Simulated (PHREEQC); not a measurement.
1.2 g of hydrous ferric oxide (600 m²/g; 0.2 weak and 0.005 strong sites per Fe, Dzombak-Morel constants, diffuse double layer) in 1 kg of water with 0.1 mol/kgw of an inert sodium salt and 5.3e-05 mol/kgw BaCl2, 0.0043 mol/kgw MnCl2 and 0.00011 mol/kgw MgCl2, at 25 °C; the pH is set by adding NaOH or the inert anion's acid. The system is closed to oxygen. CO2 from the air is kept out. No solid was allowed to form.

Computed with PHREEQC (ion-association model, wateq4f.dat).

Problem. Predict Mn sorbed (%), Mg sorbed (%) at pH = 6, 7.33, 8.67.

Solution. 
```
pH    Mn sorbed (%)  Mg sorbed (%)
----  -------------  -------------
6               2.0            0.0
7.33           20.7            1.9
8.67           36.4            4.3
```

Along this series the solution becomes supersaturated in solids that the run did not let form, among them Brucite, Pyrochroite. Species that the database lacks are ignored.
